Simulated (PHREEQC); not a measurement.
Part of a PHREEQC output (ion-association model, phreeqc.dat) (species under 1e-09 mol/kgw left out):

```
Initial solution 1.

-----------------------------Solution composition------------------------------

	Elements           Molality       Moles

	C(4)              1.200e-02   1.200e-02
	F                 7.200e-01   7.200e-01
	N(-3)             2.520e-01   2.520e-01
	S(6)              2.800e-02   2.800e-02
	Si                1.200e-01   1.200e-01

----------------------------Description of solution----------------------------

                                       pH  =   1.593      Charge balance
                                       pe  =   4.000
    Specific Conductance (µS/cm,  25°C)  = 23101
                        Density (g/cm³)  =   1.01060
                               Volume (L)  =   1.01419
                        Activity of water  =   0.992
                 Ionic strength (mol/kgw)  =   4.089e-01
                       Mass of water (kg)  =   1.000e+00
                 Total alkalinity (eq/kg)  =  -5.240e-01
                       Total CO2 (mol/kg)  =   1.200e-02
                       Temperature (°C)  =  25.00
                  Electrical balance (eq)  =   1.008e-13
 Percent error, 100*(Cat-|An|)/(Cat+|An|)  =   0.00
                               Iterations  =  10
                                  Total H  = 1.120732e+02
                                  Total O  = 5.564660e+01

----------------------------Distribution of species----------------------------

                                               Log       Log       Log    mole V
   Species          Molality    Activity  Molality  Activity     Gamma  cm³/mol

   H+              3.307e-02   2.550e-02    -1.481    -1.593    -0.113      0.00
   H2O             5.551e+01   9.924e-01     1.744    -0.003     0.000     18.07
C(4)          1.200e-02
   CO2             1.199e-02   1.318e-02    -1.921    -1.880     0.041     34.43
   (CO2)2          2.901e-06   3.188e-06    -5.537    -5.497     0.041     68.87
   HCO3-           3.243e-07   2.281e-07    -6.489    -6.642    -0.153     26.20
F             7.200e-01
   SiF6-2          1.189e-01   2.747e-02    -0.925    -1.561    -0.636     44.87
   HF              6.283e-03   6.903e-03    -2.202    -2.161     0.041     12.50
   F-              2.782e-04   1.805e-04    -3.556    -3.744    -0.188     -0.74
   HF2-            6.545e-06   4.781e-06    -5.184    -5.320    -0.136     22.63
N(-3)         2.520e-01
   NH4+            2.450e-01   1.497e-01    -0.611    -0.825    -0.214     18.35
   NH4SO4-         7.022e-03   5.130e-03    -2.154    -2.290    -0.136     39.17
   NH3             3.045e-09   3.346e-09    -8.516    -8.476     0.041     24.42
S(6)          2.800e-02
   SO4-2           1.195e-02   2.659e-03    -1.923    -2.575    -0.653     16.81
   HSO4-           9.026e-03   6.594e-03    -2.044    -2.181    -0.136     40.82
   NH4SO4-         7.022e-03   5.130e-03    -2.154    -2.290    -0.136     39.17
Si            1.200e-01
   SiF6-2          1.189e-01   2.747e-02    -0.925    -1.561    -0.636     44.87
   H4SiO4          1.096e-03   1.204e-03    -2.960    -2.919     0.041     52.08

------------------------------Saturation indices-------------------------------

  Phase               SI** log IAP   log K(298 K,   1 atm)

  Chalcedony        0.64     -2.91   -3.55  SiO2
  CO2(g)           -0.41     -1.88   -1.47  CO2
  H2(g)           -11.24    -14.34   -3.10  H2
  H2O(g)           -1.51     -0.00    1.50  H2O
  NH3(g)          -10.27     -8.48    1.80  NH3
  O2(g)           -60.82    -63.71   -2.89  O2
  Quartz            1.07     -2.91   -3.98  SiO2
  SiO2(a)          -0.20     -2.91   -2.71  SiO2

**For a gas, SI = log10(fugacity). Fugacity = pressure * phi / 1 atm.
  For ideal gases, phi = 1.
```

Question: What share of the S does its main species hold, and what mean charge does dissolved S carry?

Answer: SO4-2 holds 43 % of the S; over all its species the charge per S is -1.43.

Precipitation was switched off in this run. Examples of supersaturated solids here: Quartz (slow to form), Chalcedony (slow to form). Others may be too. Complexes and solids missing from the database can't appear. Carbamate, which ammonia and carbonate form, is missing from the database. SiF6-2 is the database's only silicon fluoride. Rows of some solids may be left out of the saturation table. The pe isn't typed and stays at its default of 4, so the indices of metals, sulfur and redox gases mean little. The printed conductance leaves out ions that have no diffusion coefficient in the database.
